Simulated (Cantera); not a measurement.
What does this Cantera script print?

```python
import numpy as np
import cantera as ct

gas_names = """
    H H2O2
""".split()
cond_names = """
    BaO(s) BaO(L) Ba(cr) Ba(L)
""".split()


# ... load() reads the species with a 1 bar reference pressure and builds the phases ...
species = {s.name: s for s in load("nasa_gas.yaml", gas_names) + load("nasa_condensed.yaml", cond_names)}
# Each term lists the table entries of one substance; the one whose range holds T is used.
reactions = {
    '2 H(g) + 2 BaO = H2O2(g) + 2 Ba':
        [(-2, ['H']), (-2, ['BaO(s)', 'BaO(L)']), (1, ['H2O2']), (2, ['Ba(cr)', 'Ba(L)'])],
}


def pick(names, T):
    return next(species[n] for n in names if species[n].thermo.min_temp <= T <= species[n].thermo.max_temp)


results = []
for label, terms in reactions.items():
    print(label)
    print("     T/K   dH/kJ  dS/(J/K)   dG/kJ   log10 K")
    for T in [300, 1100, 1150, 1200, 1250, 1300, 1350]:
        used = [(nu, pick(names, T)) for nu, names in terms]
        dH = sum(nu * s.thermo.h(T) for nu, s in used) / 1e6
        dS = sum(nu * s.thermo.s(T) for nu, s in used) / 1e3
        dG = dH - T * dS / 1e3
        logK = -dG * 1e6 / (ct.gas_constant * T * np.log(10))
        results.append((label, T, dH, dS, dG, logK, [s.name for _, s in used]))
        print(f"{T:8g} {dH:8.1f} {dS:8.1f} {dG:8.1f} {logK:8.2f}")
```

Result:

```
2 H(g) + 2 BaO = H2O2(g) + 2 Ba
     T/K   dH/kJ  dS/(J/K)   dG/kJ   log10 K
     300    523.9    -14.6    528.2   -91.97
    1100    519.9    -34.6    558.0   -26.50
    1150    519.2    -35.2    559.7   -25.42
    1200    518.6    -35.8    561.5   -24.44
    1250    517.9    -36.3    563.3   -23.54
    1300    517.2    -36.8    565.1   -22.71
    1350    516.6    -37.3    567.0   -21.94
```

Cantera with NASA thermochemical tables; ideal gases at 1 bar, condensed phases pure. Condensed species are held in their standard states even where they would react or evaporate.
